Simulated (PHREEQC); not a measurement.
Part of a PHREEQC output (ion-association model, phreeqc.dat) (species under 1e-09 mol/kgw left out):

```
Initial solution 1.

-----------------------------Solution composition------------------------------

	Elements           Molality       Moles

	Cl                1.300e-03   1.300e-03
	Li                2.200e-02   2.200e-02
	Mn(2)             9.000e-05   9.000e-05
	S(6)              1.109e-02   1.109e-02

----------------------------Description of solution----------------------------

                                       pH  =   3.129      Charge balance
                                       pe  =   4.000
    Specific Conductance (µS/cm,  25°C)  = 2405
                        Density (g/cm³)  =   0.99814
                               Volume (L)  =   1.00313
                        Activity of water  =   0.999
                 Ionic strength (mol/kgw)  =   3.265e-02
                       Mass of water (kg)  =   1.000e+00
                 Total alkalinity (eq/kg)  =  -1.300e-03
                       Temperature (°C)  =  25.00
                  Electrical balance (eq)  =   1.735e-17
 Percent error, 100*(Cat-|An|)/(Cat+|An|)  =   0.00
                               Iterations  =   6
                                  Total H  = 1.110137e+02
                                  Total O  = 5.555058e+01

----------------------------Distribution of species----------------------------

                                               Log       Log       Log    mole V
   Species          Molality    Activity  Molality  Activity     Gamma  cm³/mol

   H+              8.524e-04   7.423e-04    -3.069    -3.129    -0.060      0.00
   H2O             5.551e+01   9.994e-01     1.744    -0.000     0.000     18.07
Cl            1.300e-03
   Cl-             1.300e-03   1.093e-03    -2.886    -2.961    -0.075     18.21
   MnCl+           1.685e-07   1.431e-07    -6.773    -6.844    -0.071     -2.99
Li            2.200e-02
   Li+             2.150e-02   1.839e-02    -1.667    -1.735    -0.068     -1.27
   LiSO4-          4.956e-04   4.208e-04    -3.305    -3.376    -0.071     (0)
Mn(2)         9.000e-05
   Mn+2            6.010e-05   3.214e-05    -4.221    -4.493    -0.272    -19.05
   MnSO4           2.973e-05   2.996e-05    -4.527    -4.524     0.003     22.54
   MnCl+           1.685e-07   1.431e-07    -6.773    -6.844    -0.071     -2.99
S(6)          1.109e-02
   SO4-2           1.012e-02   5.242e-03    -1.995    -2.281    -0.286     15.08
   LiSO4-          4.956e-04   4.208e-04    -3.305    -3.376    -0.071     (0)
   HSO4-           4.476e-04   3.783e-04    -3.349    -3.422    -0.073     40.41
   MnSO4           2.973e-05   2.996e-05    -4.527    -4.524     0.003     22.54

------------------------------Saturation indices-------------------------------

  Phase               SI** log IAP   log K(298 K,   1 atm)

  H2(g)           -14.31    -17.41   -3.10  H2
  H2O(g)           -1.50     -0.00    1.50  H2O
  Hausmannite     -41.47     19.56   61.03  Mn3O4
  Manganite       -16.45      8.89   25.34  MnOOH
  O2(g)           -54.67    -57.56   -2.89  O2
  Pyrochroite     -13.43      1.77   15.20  Mn(OH)2
  Pyrolusite      -25.36     16.02   41.38  MnO2:H2O

**For a gas, SI = log10(fugacity). Fugacity = pressure * phi / 1 atm.
  For ideal gases, phi = 1.
```

What share of the S does its main species hold, and what mean charge does dissolved S carry?

SO4-2 holds 91 % of the S; over all its species the charge per S is -1.91.

This is a speciation only: nothing precipitates in the calculation. Rows of some solids may be left out of the saturation table. The pe isn't typed and stays at its default of 4, so the indices of metals, sulfur and redox gases mean little.
